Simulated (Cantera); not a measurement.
## Reactions in the system Cr-H-N

Standard-state values (1 bar) from the NASA 1993 polynomials, evaluated with Cantera. Values are per mole of reaction as written; species without (g) are pure solids or liquids, kept so even where they would boil at 1 bar.

NH₃(g) + 2 Cr ⇌ Cr₂N + 3 H(g)

| T (K) | ΔH° (kJ) | ΔS° (J/K) | ΔG° (kJ) | log10 K |
|---|---|---|---|---|
| 1400 | 613.7 | 229.1 | 293.0 | -10.93 |
| 1450 | 614.8 | 229.8 | 281.6 | -10.14 |
| 1500 | 615.7 | 230.4 | 270.1 | -9.40 |
| 1550 | 616.6 | 231.0 | 258.5 | -8.71 |
| 1600 | 617.4 | 231.5 | 247.0 | -8.06 |
| 1650 | 618.1 | 232.0 | 235.4 | -7.45 |
| 1700 | 618.8 | 232.4 | 223.8 | -6.88 |
| 1750 | 619.4 | 232.7 | 212.1 | -6.33 |

NH₃(g) + Cr ⇌ CrN + 3 H(g)

| T (K) | ΔH° (kJ) | ΔS° (J/K) | ΔG° (kJ) | log10 K |
|---|---|---|---|---|
| 1400 | 618.3 | 222.2 | 307.2 | -11.46 |
| 1450 | 619.0 | 222.7 | 296.1 | -10.66 |
| 1500 | 619.6 | 223.1 | 284.9 | -9.92 |
| 1550 | 620.1 | 223.5 | 273.7 | -9.23 |
| 1600 | 620.6 | 223.8 | 262.6 | -8.57 |
| 1650 | 621.0 | 224.0 | 251.4 | -7.96 |
| 1700 | 621.3 | 224.2 | 240.2 | -7.38 |
| 1750 | 621.6 | 224.4 | 228.9 | -6.83 |
